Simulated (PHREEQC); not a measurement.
# Brine

Make-up at 25 °C: 2.1 mol/kgw LiBr and 0.37 mol/kgw Na2SO4. Closed to the air; pH follows from the charge balance.

Model: Pitzer model, pitzer.dat, run in PHREEQC.

**Question.** Give the saturation index SI = log(IAP/K) of Thenardite (Na2SO4), Mirabilite (Na2SO4:10H2O), before anything precipitates. Which could form?

**Answer.** Thenardite -2.01; Mirabilite -1.55. All of them are undersaturated.
